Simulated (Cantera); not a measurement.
Mixture: 8.96 % C2H4, 20.7 % O2, 70.3 % N2, equivalence ratio 1.3, at 760 Torr, adiabatic and at constant pressure. Ignition delay is the time to a rise of 400 K.

Detailed kinetics in Cantera: GRI-Mech 3.0 (53 species, 325 reactions). GRI-Mech 3.0 was tuned for natural gas; its chemistry of ethylene as a main component is partial and can be far from experiment. Where the delays flatten at high temperature, the 400 K rule measures the pace of heat release, not the induction time.

Q: Predict: delay at 1175 K; delay at 1275 K; delay at 1375 K; delay at 1475 K; delay at 1575 K; apparent activation energy between 1525 and 1625 K.

A: 
```json
{
  "delay at 1175 K": "0.877 ms",
  "delay at 1275 K": "0.129 ms",
  "delay at 1375 K": "54.1 µs",
  "delay at 1475 K": "31.3 µs",
  "delay at 1575 K": "20.8 µs",
  "apparent activation energy between 1525 and 1625 K": "76 kJ/mol"
}
```
